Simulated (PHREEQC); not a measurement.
Consider water at 20 °C with 54 mmol/kgw H2SO4, 4.3 mmol/kgw H3BO3 and 0.015 mmol/kgw H4SiO4. Closed to the air; pH follows from the charge balance.

All values are PHREEQC results (ion-association model, wateq4f.dat), not measurements.

Q: Give the saturation index SI = log(IAP/K) of SiO2(a) (SiO2), Chalcedony (SiO2), before anything precipitates. Which could form?

A: SiO2(a) -2.06; Chalcedony -1.20. All of them are undersaturated. (pH 1.24.)
